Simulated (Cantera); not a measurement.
## Dilute partial oxidation

An isothermal, constant-pressure homogeneous reactor starts with 2.40 % C₂H₆, 4.90 % O₂, 92.5 % N₂, 0.231 % H₂, equivalence ratio 1.7, at 1175 K and 10.0 bar.

Detailed kinetics in Cantera: GRI-Mech 3.0 (53 species, 325 reactions). The temperature is held fixed by assumption; the heat of reaction is taken as removed at once.

```csv
t (s),x C₂H₆,x O₂,x CH₂CO,x NO₂,x HCO,x N₂O
6.00e-5,0.0240,0.0490,1.24e-11,<1e-12,<1e-12,2.68e-12
0.000344,0.0240,0.0490,1.90e-9,<1e-12,5.33e-12,1.37e-10
0.00197,0.0224,0.0482,6.11e-6,<1e-12,5.93e-10,4.08e-9
0.0113,0.000140,0.000923,0.000290,1.51e-11,6.75e-9,4.30e-8
0.0648,6.06e-5,6.77e-5,5.77e-5,1.07e-12,3.08e-10,3.74e-8
0.372,4.12e-5,4.01e-6,5.63e-6,<1e-12,7.27e-11,2.14e-8
2.13,3.73e-5,5.69e-10,1.67e-7,<1e-12,5.83e-11,1.24e-9
12.2,3.97e-5,<1e-12,1.06e-7,<1e-12,5.42e-11,<1e-12
70.0,2.04e-5,<1e-12,2.67e-8,<1e-12,2.73e-11,<1e-12
```
x: mole fraction; the columns are a selection and need not sum to one.

Equilibrium at this temperature and pressure: C₂H₆ <1e-12, O₂ <1e-12, CH₂CO 1.96e-12, NO₂ <1e-12, HCO 1.88e-11, N₂O <1e-12 (gas phase only).
